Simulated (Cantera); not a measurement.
**Stirred combustor or abatement burner**

A perfectly stirred reactor is fed with 3.32 % C2H4, 20.3 % O2, 76.4 % N2, equivalence ratio 0.49, at 0.870 bar; it is adiabatic with a 525 K inlet, and is followed from long to short residence time, starting on the burning branch (τ in s: 0.024, 0.012, 0.0056, 0.0027, 0.0013, 0.00062, 0.0003, 0.00014, 7e-05, 3.4e-05, 1.6e-05, 7.8e-06, 3.8e-06).

Computed with Cantera and GRI-Mech 3.0 (53 species, 325 reactions). GRI-Mech 3.0 was tuned for natural gas; its chemistry of ethylene as a main component is partial and can be far from experiment.

```
τ (s)    T (K)    x C2H4   x O2   x C2H2    x CH4    x HO2
-------  -----  --------  -----  -------  -------  -------
0.024     1740   1.13e-5  0.103  1.85e-6  1.03e-7  3.86e-6
0.012     1729   1.64e-5  0.104  2.18e-6  1.48e-7  5.72e-6
0.0056    1712   2.51e-5  0.104  2.65e-6  2.40e-7  8.69e-6
0.0027    1688   3.87e-5  0.104  3.27e-6  4.28e-7  1.28e-5
0.0013    1654   6.23e-5  0.105  4.27e-6  8.82e-7  1.85e-5
0.00062   1607  0.000109  0.107  6.14e-6  2.19e-6  2.72e-5
0.00030   1543  0.000221  0.110  1.05e-5  6.75e-6  4.20e-5
0.00014   1440  0.000712  0.118  3.10e-5  3.88e-5  8.77e-5
7.0e-5     525    0.0332  0.203   <1e-12   <1e-12   <1e-12
3.4e-5     525    0.0332  0.203   <1e-12   <1e-12   <1e-12
1.6e-5     525    0.0332  0.203   <1e-12   <1e-12   <1e-12
7.8e-6     525    0.0332  0.203   <1e-12   <1e-12   <1e-12
3.8e-6     525    0.0332  0.203   <1e-12   <1e-12   <1e-12
```
x: mole fraction; the columns are a selection and need not sum to one.
